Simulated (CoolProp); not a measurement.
A single-stage vapour-compression cycle with R1234yf: evaporating at 272.15 K (dew point), condensing at 336.15 K (bubble point), superheat 2 K, subcooling 0 K, compressor efficiency 0.65, no pressure losses. Each further row changes one setting.

Values from CoolProp's reference Helmholtz-energy equation of state, Lemmon 2022.

```
case                              cooling COP  pressure ratio  discharge temperature (K)  refrigerating effect (kJ/kg)  volumetric capacity (kJ/m³)
--------------------------------  -----------  --------------  -------------------------  ----------------------------  ---------------------------
as stated                                1.56            5.75                      347.0                          74.0                         1250
evaporating temperature 277.15 K         1.80            4.86                      346.0                          77.3                         1540
condensing temperature 331.15 K          1.84            5.14                      341.7                          82.1                         1390
subcooling 5 K                           1.73            5.75                      347.0                          82.3                         1390
superheat 12 K                           1.65            5.75                      356.7                          83.3                         1340
compressor efficiency 0.55               1.32            5.75                      353.8                          74.0                         1250
```
